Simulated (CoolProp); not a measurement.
A single-stage vapour-compression cycle with the fluid: evaporating at 238.15 K (dew point), condensing at 288.15 K (bubble point), superheat 5 K, subcooling 5 K, compressor efficiency 0.8, no pressure losses. The same conditions are run with several fluids, on thermodynamics alone (safety and materials aside).

Values from CoolProp's reference Helmholtz-energy equation of state of each fluid (sulfur dioxide: Gao 2016; R410A: Lemmon 2003; R124: de Vries 1995; CHF3 (R23): Penoncello 2003; isobutane: Bücker 2006; hydrogen chloride: Thol 2018). Blends and air are pseudo-pure fits.

Q: Rank sulfur dioxide, R410A, R124, CHF3 (R23), isobutane, hydrogen chloride by cooling COP, highest first.

A: isobutane (3.24), R124 (3.22), sulfur dioxide (3.13), R410A (3.08), hydrogen chloride (2.82), CHF3 (R23) (2.55)

```tsv
fluid	pressure ratio	discharge temperature (K)	refrigerating effect (kJ/kg)	volumetric capacity (kJ/m³)
sulfur dioxide	9.60	420.9	353	326
R410A	5.77	334.4	196	1650
R124	8.04	307.2	132	313
CHF3 (R23)	4.34	333.1	126	4370
isobutane	7.04	305.6	292	315
hydrogen chloride	4.12	384.1	299	5560
```
